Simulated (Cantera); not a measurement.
A closed system holds: 1 mol SiCl₄, a varied amount of NO, 40 mol H₂, equilibrated at 4.00 mbar.

Method: chemical equilibrium by Gibbs-energy minimisation in Cantera with the NASA 1993 tables (ideal gas, pure condensed phases). Candidate condensed phases: H₂O, NH₄Cl, Si, SiO₂, Si₂N₂O, Si₃N₄; 47 gas species. Mutual solubility and eutectic melting of coexisting phases are not modelled. The tables' values for SiCl₃ are old estimates. The tables hold silica as quartz up to 1696 K and as liquid above; real silica turns to tridymite and cristobalite and melts near 1996 K. Rates play no part.

What condenses at these points (T in K, n(NO) in mol): (1650, 4.3); (1250, 2); (750, 20); (850, 14); (1350, 14); (1950, 2)?


```json
[
 {"T (K)": "1650", "n(NO) in mol": "4.3", "condensed phases": "SiO₂", "Si condensed (%)": "98.5"},
 {"T (K)": "1250", "n(NO) in mol": "2", "condensed phases": "SiO₂ + Si₂N₂O", "Si condensed (%)": "100.0"},
 {"T (K)": "750", "n(NO) in mol": "20", "condensed phases": "SiO₂", "Si condensed (%)": "100.0"},
 {"T (K)": "850", "n(NO) in mol": "14", "condensed phases": "SiO₂", "Si condensed (%)": "100.0"},
 {"T (K)": "1350", "n(NO) in mol": "14", "condensed phases": "SiO₂", "Si condensed (%)": "100.0"},
 {"T (K)": "1950", "n(NO) in mol": "2", "condensed phases": "gas only", "Si condensed (%)": "0.0"}
]
```
